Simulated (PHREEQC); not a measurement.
Model water analysis in mmol/kgw, 35 °C, pH 6.51, pe 12.3:

```json
[
 {"constituent": "Na", "mmol/kgw": "0.145"},
 {"constituent": "K", "mmol/kgw": "0.00707"},
 {"constituent": "Ca", "mmol/kgw": "0.0165"},
 {"constituent": "Mg", "mmol/kgw": "0.109"},
 {"constituent": "Cl", "mmol/kgw": "0.115"},
 {"constituent": "S(6)", "mmol/kgw": "0.0577"},
 {"constituent": "Alkalinity (meq/kgw)", "mmol/kgw": "0.157"},
 {"constituent": "Cd", "mmol/kgw": "0.000195"},
 {"constituent": "Ba", "mmol/kgw": "0.0027"}
]
```

Valence states are taken as typed.

All values are PHREEQC results (ion-association model, phreeqc.dat), not measurements.

```csv
quantity,before,after
HCO3- (mol/kgw),0.000157,0.000158
CO2 (mol/kgw),9.64e-5,0.000306
CO3-2 (mol/kgw),3.09e-8,9.81e-9
MgOH+ (mol/kgw),2.78e-9,8.80e-10
HSO4- (mol/kgw),1.94e-9,6.14e-9
(CO2)2 (mol/kgw),2.33e-10,2.35e-9
SI of Barite (BaSO4),-0.17,-0.17
SI of Otavite (CdCO3),-2.23,-2.73
```

### Question
Name the change that produced these shifts.
A) all concentrations times 2 at the same typed pH
B) pH from 6.51 to 7.01 at the same alkalinity
C) pH from 6.51 to 6.01 at the same alkalinity
D) K from 0.00707 to 0.0212 mmol/kgw

### Answer
C, pH from 6.51 to 6.01 at the same alkalinity

Precipitation was switched off in this run.
